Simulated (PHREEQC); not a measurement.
PHREEQC input (ion-association model, wateq4f.dat):

```
SOLUTION 1
  temp 25
  units mol/kgw
  pH 7 charge
  I 0.144
  Zn 0.072
END
```

Output:

```
Initial solution 1.

-----------------------------Solution composition------------------------------

	Elements           Molality       Moles

	I                 1.440e-01   1.440e-01
	Zn                7.200e-02   7.200e-02

----------------------------Description of solution----------------------------

                                       pH  =   5.284      Charge balance
                                       pe  =   4.000
                        Activity of water  =   0.996
                 Ionic strength (mol/kgw)  =   2.160e-01
                       Mass of water (kg)  =   1.000e+00
                 Total alkalinity (eq/kg)  =  -6.144e-17
                       Temperature (°C)  =  25.00
                  Electrical balance (eq)  =   8.478e-16
 Percent error, 100*(Cat-|An|)/(Cat+|An|)  =   0.00
                               Iterations  =   7
                                  Total H  = 1.110124e+02
                                  Total O  = 5.550622e+01

----------------------------Distribution of species----------------------------

                                               Log       Log       Log    mole V
   Species          Molality    Activity  Molality  Activity     Gamma  cm³/mol

   H+              6.538e-06   5.196e-06    -5.185    -5.284    -0.100      0.00
   OH-             2.740e-09   1.920e-09    -8.562    -8.717    -0.154     (0)
   H2O             5.551e+01   9.963e-01     1.744    -0.002     0.000     18.07
H(0)          3.637e-22
   H2              1.818e-22   1.911e-22   -21.740   -21.719     0.022     (0)
I             1.440e-01
   I-              1.440e-01   1.070e-01    -0.842    -0.970    -0.129     (0)
   ZnI2            5.127e-06   5.389e-06    -5.290    -5.269     0.022     (0)
   ZnI+            4.081e-06   3.033e-06    -5.389    -5.518    -0.129     (0)
O(0)          0.000e+00
   O2              0.000e+00   0.000e+00   -48.967   -48.946     0.022     (0)
Zn            7.200e-02
   Zn+2            7.198e-02   2.304e-02    -1.143    -1.638    -0.495     (0)
   ZnOH+           6.515e-06   4.844e-06    -5.186    -5.315    -0.129     (0)
   ZnI2            5.127e-06   5.389e-06    -5.290    -5.269     0.022     (0)
   ZnI+            4.081e-06   3.033e-06    -5.389    -5.518    -0.129     (0)
   Zn(OH)2         1.015e-08   1.066e-08    -7.994    -7.972     0.022     (0)
   Zn(OH)3-        8.699e-15   6.467e-15   -14.061   -14.189    -0.129     (0)
   Zn(OH)4-2       6.435e-22   1.966e-22   -21.191   -21.707    -0.515     (0)

------------------------------Saturation indices-------------------------------

  Phase               SI** log IAP   log K(298 K,   1 atm)

  H2(g)           -18.57    -21.72   -3.15  H2
  H2O(g)           -1.51     -0.00    1.51  H2O
  O2(g)           -46.05    -48.95   -2.89  O2
  Zincite(c)       -2.21      8.93   11.14  ZnO
  Zn(OH)2-a        -3.52      8.93   12.45  Zn(OH)2
  Zn(OH)2-b        -2.82      8.93   11.75  Zn(OH)2
  Zn(OH)2-c        -3.27      8.93   12.20  Zn(OH)2
  Zn(OH)2-e        -2.57      8.93   11.50  Zn(OH)2
  Zn(OH)2-g        -2.78      8.93   11.71  Zn(OH)2
  ZnMetal         -35.39     -9.64   25.76  Zn
  ZnO(a)           -2.38      8.93   11.31  ZnO

**For a gas, SI = log10(fugacity). Fugacity = pressure * phi / 1 atm.
  For ideal gases, phi = 1.
```

Precipitation was switched off in this run. Rows of some solids may be left out of the saturation table. The pe isn't typed and stays at its default of 4, so the indices of metals, sulfur and redox gases mean little.
